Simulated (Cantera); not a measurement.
Standard-state values (1 bar) from the NASA 1993 polynomials, evaluated with Cantera. Values are per mole of reaction as written; species without (g) are pure solids or liquids, kept so even where they would boil at 1 bar. VO: taken at fixed stoichiometry.

2 VO + H2O2(g) = V2O4 + 2 H(g)

| T (K) | ΔH° (kJ) | ΔS° (J/K) | ΔG° (kJ) | log10 K | condensed phases |
|---|---|---|---|---|---|
| 1925 | 159.7 | 149.9 | -128.9 | 3.50 | VO(s), V2O4(l) |
| 1950 | 160.5 | 150.3 | -132.6 | 3.55 | VO(s), V2O4(l) |
| 1975 | [?] | [?] | [?] | [?] | VO(s), V2O4(l) |
| 2000 | 162.0 | 151.1 | -140.1 | 3.66 | VO(s), V2O4(l) |
| 2025 | 162.8 | 151.4 | -143.9 | 3.71 | VO(s), V2O4(l) |
| 2050 | 163.5 | 151.8 | -147.7 | 3.76 | VO(s), V2O4(l) |
| 2075 | 55.7 | 99.6 | -150.9 | 3.80 | VO(l), V2O4(l) |
| 2100 | [?] | [?] | [?] | [?] | VO(l), V2O4(l) |

**Question.** What belongs in the gaps?

**Answer.** 
- 1975, ΔH° (kJ): 161.3
- 1975, ΔS° (J/K): 150.7
- 1975, ΔG° (kJ): -136.4
- 1975, log10 K: 3.61
- 2100, ΔH° (kJ): 57.1
- 2100, ΔS° (J/K): 100.2
- 2100, ΔG° (kJ): -153.4
- 2100, log10 K: 3.82
